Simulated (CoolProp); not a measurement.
The fluid at 355.78 K and 0.298 MPa expands adiabatically to 0.0296 MPa with isentropic efficiency 1. The same conditions are run with several fluids, on thermodynamics alone (safety and materials aside).

The numbers come from the reference Helmholtz-energy equation of state of each fluid (R125: Lemmon 2005; normal hydrogen: Leachman 2009; ammonia: Gao 2020; R1234ze(E): Thol 2016; vinyl chloride: Thol 2022) in CoolProp.

```json
[
 {"fluid": "R125", "work (kJ/kg)": "51.1", "final temperature (K)": "291.8", "final phase": "gas", "final density (kg/m³)": "1.47"},
 {"fluid": "normal hydrogen", "work (kJ/kg)": "2470", "final temperature (K)": "180.1", "final phase": "gas", "final density (kg/m³)": "0.0398"},
 {"fluid": "ammonia", "work (kJ/kg)": "307", "final temperature (K)": "217.9", "final phase": "two-phase, vapour fraction 0.983", "final density (kg/m³)": "0.287"},
 {"fluid": "R1234ze(E)", "work (kJ/kg)": "53.6", "final temperature (K)": "294.1", "final phase": "gas", "final density (kg/m³)": "1.39"},
 {"fluid": "vinyl chloride", "work (kJ/kg)": "90.4", "final temperature (K)": "246.9", "final phase": "gas", "final density (kg/m³)": "0.910"}
]
```
